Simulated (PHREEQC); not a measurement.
Predominance of Cd at 25 °C: total Cd 8e-07 mol/kgw, in an inert sodium salt; pH is set by adding NaOH or an inert acid, and the ionic strength runs from 0.0010 to 0.53 mol/kgw over the map. No CO2 enters from the air. The second axis is log10 of total C(4) in mol/kgw; Cd is present as Cd, under 0.21 atm of O2. Only these solids could form: Cd(OH)2, Otavite.  Each point names the form that holds most of the Cd.

The numbers come from PHREEQC with the ion-association model, wateq4f.dat.

```
log total C(4) | pH from 4 to 13 in steps of 0.75
    -1 | A  A  A  A  B  B  B  B  B  B  B  C  D
 -1.42 | A  A  A  A  B  B  B  B  B  B  B  C  D
 -1.83 | A  A  A  A  B  B  B  B  B  B  B  C  D
 -2.25 | A  A  A  A  A  B  B  B  B  B  B  C  D
 -2.67 | A  A  A  A  A  B  B  B  B  B  C  C  D
 -3.08 | A  A  A  A  A  A  B  B  B  B  C  C  D
  -3.5 | A  A  A  A  A  A  B  B  B  B  C  C  D
 -3.92 | A  A  A  A  A  A  A  B  B  B  C  C  D
 -4.33 | A  A  A  A  A  A  A  B  B  C  C  C  D
 -4.75 | A  A  A  A  A  A  A  A  B  C  C  C  D
 -5.17 | A  A  A  A  A  A  A  A  A  C  C  C  D
 -5.58 | A  A  A  A  A  A  A  A  A  C  C  C  D
    -6 | A  A  A  A  A  A  A  A  A  C  C  C  D
```

Key: A = Cd+2, B = Otavite (solid), C = Cd(OH)2 (solid), D = Cd(OH)3-.

Phases and species missing from the database can't appear, and slow reactions may keep a real system off this map.
